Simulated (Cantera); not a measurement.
An isothermal, constant-pressure homogeneous reactor starts with C₂H₆ : O₂ : N₂ = 0.027 : 0.021 : 1 (molar parts), equivalence ratio 4.5, at 1125 K and 0.670 bar.

Detailed kinetics in Cantera: GRI-Mech 3.0 (53 species, 325 reactions). The temperature is held fixed by assumption; the heat of reaction is taken as removed at once.

### Question
Predict: x(C₂H₆) at 1.00 s; x(O₂) at 1.00 s; x(CO) at 1.00 s; x(CH₃) at 1.00 s; x(H₂) at 1.00 s.

### Answer
```
Quantity                                             Value
-----------------  ---------------------------------------
x(C₂H₆) at 1.00 s  7.20e-5 (gas-phase equilibrium 6.93e-7)
x(O₂) at 1.00 s     6.29e-6 (gas-phase equilibrium <1e-12)
x(CO) at 1.00 s      0.0191 (gas-phase equilibrium 0.0377)
x(CH₃) at 1.00 s   3.90e-7 (gas-phase equilibrium 3.88e-8)
x(H₂) at 1.00 s      0.0244 (gas-phase equilibrium 0.0540)
```
